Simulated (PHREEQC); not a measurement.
PHREEQC input (ion-association model, wateq4f.dat):

```
SOLUTION 1
  temp 95
  units mol/kgw
  pH 7 charge
  Li 0.09
  B 0.00011
END
```

Output:

```
Initial solution 1.

-----------------------------Solution composition------------------------------

	Elements           Molality       Moles

	B                 1.100e-04   1.100e-04
	Li                9.000e-02   9.000e-02

----------------------------Description of solution----------------------------

                                       pH  =  11.170      Charge balance
                                       pe  =   4.000
                        Activity of water  =   0.997
                 Ionic strength (mol/kgw)  =   9.000e-02
                       Mass of water (kg)  =   1.000e+00
                 Total alkalinity (eq/kg)  =   9.000e-02
                       Temperature (°C)  =  95.00
                  Electrical balance (eq)  =   4.163e-17
 Percent error, 100*(Cat-|An|)/(Cat+|An|)  =   0.00
                               Iterations  =   9
                                  Total H  = 1.111025e+02
                                  Total O  = 5.559644e+01

----------------------------Distribution of species----------------------------

                                               Log       Log       Log    mole V
   Species          Molality    Activity  Molality  Activity     Gamma  cm³/mol

   OH-             8.989e-02   6.650e-02    -1.046    -1.177    -0.131     (0)
   H+              8.365e-12   6.760e-12   -11.078   -11.170    -0.093      0.00
   H2O             5.551e+01   9.969e-01     1.744    -0.001     0.000     18.73
B             1.100e-04
   H2BO3-          1.097e-04   7.917e-05    -3.960    -4.101    -0.142     (0)
   H3BO3           3.238e-07   3.305e-07    -6.490    -6.481     0.009     (0)
H(0)          3.604e-34
   H2              1.802e-34   1.840e-34   -33.744   -33.735     0.009     (0)
Li            9.000e-02
   Li+             9.000e-02   6.984e-02    -1.046    -1.156    -0.110     (0)
O(0)          4.733e-07
   O2              2.367e-07   2.416e-07    -6.626    -6.617     0.009     (0)

------------------------------Saturation indices-------------------------------

  Phase               SI** log IAP   log K(368 K,   1 atm)

  H2(g)           -30.34    -33.74   -3.40  H2
  H2O(g)           -0.04     -0.00    0.04  H2O
  O2(g)            -3.50     -6.62   -3.11  O2

**For a gas, SI = log10(fugacity). Fugacity = pressure * phi / 1 atm.
  For ideal gases, phi = 1.
```

Precipitation was switched off in this run. Species that the database lacks are ignored. Constants without temperature data keep their 25 °C values here. Rows of some solids may be left out of the saturation table. The pe isn't typed and stays at its default of 4, so the indices of metals, sulfur and redox gases mean little. Solids whose constants lack an enthalpy keep their 25 °C log K in the table.
